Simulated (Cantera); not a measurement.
Input (Python, Cantera) and output of one run.

```python
import numpy as np
import cantera as ct

gas_names = """
    VO2 NH3 H2O2 O2 OH
""".split()
cond_names = """
    VN(s) V(cr) V(L) VO(s) VO(L)
""".split()


# ... load() reads the species with a 1 bar reference pressure and builds the phases ...
species = {s.name: s for s in load("nasa_gas.yaml", gas_names) + load("nasa_condensed.yaml", cond_names)}
# Each term lists the table entries of one substance; the one whose range holds T is used.
reactions = {
    '3 VO2(g) + 2 NH3(g) = 3 H2O2(g) + 2 VN + V':
        [(-3, ['VO2']), (-2, ['NH3']), (3, ['H2O2']), (2, ['VN(s)']), (1, ['V(cr)', 'V(L)'])],
    'O2(g) + NH3(g) + VO = 3 OH(g) + VN':
        [(-1, ['O2']), (-1, ['NH3']), (-1, ['VO(s)', 'VO(L)']), (3, ['OH']), (1, ['VN(s)'])],
}


def pick(names, T):
    return next(species[n] for n in names if species[n].thermo.min_temp <= T <= species[n].thermo.max_temp)


results = []
for label, terms in reactions.items():
    print(label)
    print("     T/K   dH/kJ  dS/(J/K)   dG/kJ   log10 K")
    for T in [300, 1025, 1075, 1125, 1175, 1225, 1275, 1325]:
        used = [(nu, pick(names, T)) for nu, names in terms]
        dH = sum(nu * s.thermo.h(T) for nu, s in used) / 1e6
        dS = sum(nu * s.thermo.s(T) for nu, s in used) / 1e3
        dG = dH - T * dS / 1e3
        logK = -dG * 1e6 / (ct.gas_constant * T * np.log(10))
        results.append((label, T, dH, dS, dG, logK, [s.name for _, s in used]))
        print(f"{T:8g} {dH:8.1f} {dS:8.1f} {dG:8.1f} {logK:8.2f}")
```

Result:

```
3 VO2(g) + 2 NH3(g) = 3 H2O2(g) + 2 VN + V
     T/K   dH/kJ  dS/(J/K)   dG/kJ   log10 K
     300    -53.4   -374.1     58.8   -10.24
    1025    -26.0   -330.0    312.2   -15.91
    1075    -23.7   -327.8    328.6   -15.97
    1125    -21.3   -325.6    344.9   -16.02
    1175    -18.9   -323.5    361.2   -16.06
    1225    -16.4   -321.4    377.3   -16.09
    1275    -13.8   -319.3    393.3   -16.11
    1325    -11.2   -317.3    409.2   -16.13
O2(g) + NH3(g) + VO = 3 OH(g) + VN
     T/K   dH/kJ  dS/(J/K)   dG/kJ   log10 K
     300    378.6    151.6    333.2   -58.01
    1025    381.7    160.0    217.8   -11.10
    1075    381.4    159.6    209.8   -10.19
    1125    381.0    159.3    201.8    -9.37
    1175    380.6    159.0    193.9    -8.62
    1225    380.2    158.6    185.9    -7.93
    1275    379.7    158.2    178.0    -7.29
    1325    379.2    157.8    170.1    -6.71
```

Source: NASA polynomial tables (part measured, part estimated), evaluated in Cantera. VN, VO: taken at fixed stoichiometry. Condensed species are held in their standard states even where they would react or evaporate.
